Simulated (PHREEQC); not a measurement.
Synthetic water in mg/L, 25 °C, pH 6.39, pe 8.9:

```tsv
constituent	mg/L
Na	662
K	6.52
Ca	34.4
Mg	8.3
Cl	388
S(6) as SO4	474
Alkalinity as HCO3	665
Sr	1.56
Cu(2)	2.94
O(0) (dissolved oxygen)	2.02
Ba	1.25
Cd	9.22
```

Valence states are taken as typed.

All values are PHREEQC results (ion-association model, wateq4f.dat), not measurements.

No solid was allowed to form.

Q: What charge-balance error does the model give?

A: charge-balance error -0.1 %.

Q: In which forms is Ba present?

A: Ba+2 62 %, BaSO4 35 %, BaHCO3+ 3.2 % of the Ba.

The solution is supersaturated, for example in Barite, Otavite, so a real one may precipitate; this is no full list.
